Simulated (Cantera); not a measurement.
Charge: 1 mol SiH₄, a varied amount of N₂O, 0.14 mol CO₂, at 67.0 Pa.

These are equilibrium values from Cantera (NASA tables, ideal gas, pure condensed phases), not measurements of a reactor. Candidate condensed phases: C, C₆H₆, C₇H₈, C₈H₁₈, H₂O, Si, SiC, SiO₂, Si₂N₂O, Si₃N₄; 151 gas species. Mutual solubility and eutectic melting of coexisting phases are not modelled. The tables hold silica as quartz up to 1696 K and as liquid above; real silica turns to tridymite and cristobalite and melts near 1996 K. The numbers say what is thermodynamically allowed, not how fast it happens.

Stable condensed phases, one row left out:

```
T in K \ n(N₂O) in mol
         0.15  0.2 0.25 0.33 0.43 0.55 0.72 0.93  1.2
   2023     A    A    B    B    B    C    C    C    C
   1923     A    A    A    A    A    B    B    C    D
   1723     A    A    A    A    A    A    E    D    D
   1623     A    A    F    F    G    G    H    D    D
   1523     F    F    F    G    G    H    I    I    I
   1423     F    F    F    J    G    I    I    I    I
   1323     K    K    K    K    J    I    I    I    I
   1223     K    K    K    K    J    I    I    I    I
   1123     K    K    K    K    L    I    I    I    I
   1023     K    K    K    K    L    M    M    M    I
    923     K    K    K    K    M    M    M    M    M
    823     K    K    K    K    M    M    M    M    M
```

A: Si + SiC; B: Si; C: gas only; D: SiO₂; E: SiC; F: Si + SiC + Si₂N₂O; G: SiC + Si₂N₂O; H: Si₂N₂O; I: SiO₂ + Si₂N₂O; J: SiC + SiO₂ + Si₂N₂O; K: Si + SiC + SiO₂ + Si₂N₂O; L: C + SiC + SiO₂ + Si₂N₂O; M: C + SiO₂ + Si₂N₂O.

Question: Give the row for 1823 K.

Answer: 0.15: Si + SiC; 0.2: Si + SiC; 0.25: Si + SiC; 0.33: Si + SiC; 0.43: Si + SiC; 0.55: Si + SiC; 0.72: Si + SiC; 0.93: SiO₂; 1.2: SiO₂.
